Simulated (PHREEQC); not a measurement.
Solution (20 °C): 0.0047 mol/kgw NaHS, 0.044 mol/kgw NaHCO3 and 0.00021 mol/kgw NaAsO2. Closed to the air; pH follows from the charge balance.

Computed with PHREEQC (ion-association model, wateq4f.dat).

Problem. Give the saturation index SI = log(IAP/K) of Natron (Na2CO3:10H2O), Orpiment (As2S3), before anything precipitates. Which could form?

Solution. Natron -4.78; Orpiment -2.39. All of them are undersaturated. (pH 8.36.)

A positive SI says that a solid can form, not how fast.
